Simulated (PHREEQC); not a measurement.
PHREEQC input (ion-association model, wateq4f.dat):

```
SOLUTION 1
  temp 40
  units mol/kgw
  pH 7 charge
  S(-2) 0.0081
  Cl 0.0009
  Zn 0.00022
END
```

Output (species under 1e-12 mol/kgw left out):

```
Initial solution 1.

-----------------------------Solution composition------------------------------

	Elements           Molality       Moles

	Cl                9.000e-04   9.000e-04
	S(-2)             8.100e-03   8.100e-03
	Zn                2.200e-04   2.200e-04

----------------------------Description of solution----------------------------

                                       pH  =   3.060      Charge balance
                                       pe  =   4.000
                        Activity of water  =   1.000
                 Ionic strength (mol/kgw)  =   9.017e-04
                       Mass of water (kg)  =   1.000e+00
                 Total alkalinity (eq/kg)  =  -4.600e-04
                       Temperature (°C)  =  40.00
                  Electrical balance (eq)  =  -2.136e-19
 Percent error, 100*(Cat-|An|)/(Cat+|An|)  =  -0.00
                               Iterations  =  12
                                  Total H  = 1.110291e+02
                                  Total O  = 5.550622e+01

----------------------------Distribution of species----------------------------

                                               Log       Log       Log    mole V
   Species          Molality    Activity  Molality  Activity     Gamma  cm³/mol

   H+              9.013e-04   8.718e-04    -3.045    -3.060    -0.014      0.00
   OH-             3.401e-11   3.284e-11   -10.468   -10.484    -0.015     (0)
   H2O             5.551e+01   9.998e-01     1.744    -0.000     0.000     18.16
Cl            9.000e-04
   Cl-             9.000e-04   8.691e-04    -3.046    -3.061    -0.015     (0)
   ZnCl+           5.222e-10   5.043e-10    -9.282    -9.297    -0.015     (0)
S(-2)         8.100e-03
   H2S             7.659e-03   7.660e-03    -2.116    -2.116     0.000     (0)
   Zn(HS)2         2.199e-04   2.199e-04    -3.658    -3.658     0.000     (0)
   HS-             1.536e-06   1.483e-06    -5.814    -5.829    -0.015     (0)
   Zn(HS)3-        4.880e-09   4.713e-09    -8.312    -8.327    -0.015     (0)
Zn            2.200e-04
   Zn(HS)2         2.199e-04   2.199e-04    -3.658    -3.658     0.000     (0)
   Zn+2            1.317e-07   1.149e-07    -6.880    -6.940    -0.059     (0)
   Zn(HS)3-        4.880e-09   4.713e-09    -8.312    -8.327    -0.015     (0)
   ZnCl+           5.222e-10   5.043e-10    -9.282    -9.297    -0.015     (0)

------------------------------Saturation indices-------------------------------

  Phase               SI** log IAP   log K(313 K,   1 atm)

  H2(g)           -14.12    -17.33   -3.21  H2
  H2O(g)           -1.14     -0.00    1.14  H2O
  H2S(g)           -0.96     -2.12   -1.16  H2S
  O2(g)           -50.12    -53.11   -2.98  O2
  Sphalerite        1.62     -9.71  -11.33  ZnS
  Sulfur            7.49     -7.26  -14.75  S
  Wurtzite         -0.20     -9.71   -9.50  ZnS
  Zincite(c)      -11.19     -0.82   10.37  ZnO
  Zn(OH)2-a       -13.27     -0.82   12.45  Zn(OH)2
  Zn(OH)2-b       -12.57     -0.82   11.75  Zn(OH)2
  Zn(OH)2-c       -13.02     -0.82   12.20  Zn(OH)2
  Zn(OH)2-e       -12.32     -0.82   11.50  Zn(OH)2
  Zn(OH)2-g       -12.53     -0.82   11.71  Zn(OH)2
  Zn2(OH)3Cl      -22.96     -7.76   15.20  Zn2(OH)3Cl
  Zn5(OH)8Cl2     -54.85    -16.35   38.50  Zn5(OH)8Cl2
  ZnCl2           -19.48    -13.06    6.42  ZnCl2
  ZnMetal         -39.41    -14.94   24.47  Zn
  ZnO(a)          -12.13     -0.82   11.31  ZnO
  ZnS(a)           -0.79     -9.71   -8.92  ZnS

**For a gas, SI = log10(fugacity). Fugacity = pressure * phi / 1 atm.
  For ideal gases, phi = 1.
```

No solid was allowed to form. Saturation is exceeded, for instance for Sphalerite (slow to form); the values hold only as long as no solid forms. Away from 25 °C the constants follow the database's enthalpies or fits; those with neither stay at their 25 °C values. The polysulfide entries of wateq4f.dat were taken out for this run. Rows of some solids may be left out of the saturation table. The pe isn't typed and stays at its default of 4, so the indices of metals, sulfur and redox gases mean little. Solids whose constants lack an enthalpy keep their 25 °C log K in the table.
